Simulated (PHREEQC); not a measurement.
Na2HPO4 is added in steps, without added water, to 1 kg of water holding 0.0045 mol/kgw KOH, 1.3e-05 mol/kgw H4SiO4 and 4e-05 mol/kgw Na2CO3, at 20 °C. O2 is buffered at 0.21 atm. CO2 from the air is kept out. Solids allowed: SiO2(a). Others were left out.

Base run: PHREEQC, ion-association model, phreeqc.dat. Each further column changes one thing. The table gives PO4-3 (mol/kgw).

```csv
Na2HPO4 added (mol),base,0.0003 mol/kgw H3PO4 added,Na2CO3 replaced by NH4HCO3 at the same molality,KOH from 0.0045 to 0.00225 mol/kgw,no solid may form
0,0,7.05e-5,0,0,0
0.0007031,0.000188,0.000238,0.000185,0.000102,0.000188
0.001266,0.000339,(withheld),0.000334,0.000186,0.000339
0.001969,0.000527,(withheld),0.000520,0.000288,0.000527
0.002531,0.000675,0.000667,0.000665,(withheld),0.000675
0.003234,0.000854,(withheld),0.000842,0.000465,0.000854
0.003797,0.000993,0.000944,0.000979,0.000539,0.000993
0.0045,0.00116,0.00109,0.00114,0.000627,0.00116
```

**Question.** Complete the blanks.

**Answer.** 
- 0.001266, 0.0003 mol/kgw H3PO4 added: 0.000373
- 0.001969, 0.0003 mol/kgw H3PO4 added: 0.000538
- 0.002531, KOH from 0.0045 to 0.00225 mol/kgw: 0.000368
- 0.003234, 0.0003 mol/kgw H3PO4 added: 0.000824
